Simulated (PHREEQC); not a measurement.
Part of a PHREEQC output (ion-association model, phreeqc.dat) (species under 1e-09 mol/kgw left out):

```
Initial solution 1.

-----------------------------Solution composition------------------------------

	Elements           Molality       Moles

	Br                9.400e-02   9.400e-02
	Cl                1.603e-01   1.603e-01
	Fe(3)             8.400e-05   8.400e-05
	K                 1.600e-01   1.600e-01

----------------------------Description of solution----------------------------

                                       pH  =   1.130      Charge balance
                                       pe  =   4.000
    Specific Conductance (µS/cm,  25°C)  = 49267
                        Density (g/cm³)  =   1.00967
                               Volume (L)  =   1.00978
                        Activity of water  =   0.991
                 Ionic strength (mol/kgw)  =   2.543e-01
                       Mass of water (kg)  =   1.000e+00
                 Total alkalinity (eq/kg)  =  -9.417e-02
                       Temperature (°C)  =  25.00
                  Electrical balance (eq)  =   4.617e-18
 Percent error, 100*(Cat-|An|)/(Cat+|An|)  =   0.00
                               Iterations  =  14
                                  Total H  = 1.111064e+02
                                  Total O  = 5.550622e+01

----------------------------Distribution of species----------------------------

                                               Log       Log       Log    mole V
   Species          Molality    Activity  Molality  Activity     Gamma  cm³/mol

   H+              9.400e-02   7.411e-02    -1.027    -1.130    -0.103      0.00
   H2O             5.551e+01   9.914e-01     1.744    -0.004     0.000     18.07
Br            9.400e-02
   Br-             9.400e-02   6.329e-02    -1.027    -1.199    -0.172     24.98
Cl            1.603e-01
   Cl-             1.602e-01   1.118e-01    -0.795    -0.952    -0.156     18.51
   FeCl+2          4.409e-05   1.207e-05    -4.356    -4.918    -0.563     (0)
   FeCl2+          8.330e-06   6.025e-06    -5.079    -5.220    -0.141     (0)
   FeCl3           6.352e-08   6.735e-08    -7.197    -7.172     0.025     (0)
Fe(3)         8.400e-05
   FeCl+2          4.409e-05   1.207e-05    -4.356    -4.918    -0.563     (0)
   Fe+3            3.038e-05   3.575e-06    -4.517    -5.447    -0.929     (0)
   FeCl2+          8.330e-06   6.025e-06    -5.079    -5.220    -0.141     (0)
   FeOH+2          1.128e-06   3.088e-07    -5.948    -6.510    -0.563     (0)
   FeCl3           6.352e-08   6.735e-08    -7.197    -7.172     0.025     (0)
   Fe(OH)2+        1.870e-09   1.368e-09    -8.728    -8.864    -0.136     (0)
K             1.600e-01
   K+              1.600e-01   1.109e-01    -0.796    -0.955    -0.159      9.39

------------------------------Saturation indices-------------------------------

  Phase               SI** log IAP   log K(298 K,   1 atm)

  Fe(OH)3(a)       -6.96     -2.07    4.89  Fe(OH)3
  Goethite         -1.06     -2.06   -1.00  FeOOH
  H2(g)           -10.31    -13.41   -3.10  H2
  H2O(g)           -1.51     -0.00    1.50  H2O
  Hematite         -0.12     -4.12   -4.01  Fe2O3
  O2(g)           -62.67    -65.57   -2.89  O2
  Sylvite          -2.81     -1.91    0.90  KCl

**For a gas, SI = log10(fugacity). Fugacity = pressure * phi / 1 atm.
  For ideal gases, phi = 1.
```

Problem. What share of the Fe does its main species hold, and what mean charge does dissolved Fe carry?

Solution. FeCl+2 holds 52 % of the Fe; over all its species the charge per Fe is 2.26.

This is a speciation only: nothing precipitates in the calculation. Rows of some solids may be left out of the saturation table. The pe isn't typed and stays at its default of 4, so the indices of metals, sulfur and redox gases mean little.
